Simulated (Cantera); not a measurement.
Source: NASA polynomial tables (part measured, part estimated), evaluated in Cantera. Values are per mole of reaction as written; species without (g) are pure solids or liquids, kept so even where they would boil at 1 bar.

Between 300 and 773 K, where is each reaction favourable under standard conditions?
- HgO + N2O(g) ⇌ Hg + 2 NO(g)


- HgO + N2O(g) ⇌ Hg + 2 NO(g): ΔG° is 130 kJ at 300 K and 33 kJ at 773 K; it stays positive (K < 1). ΔH° is 187 kJ and ΔS° 200 J/K at 773 K.
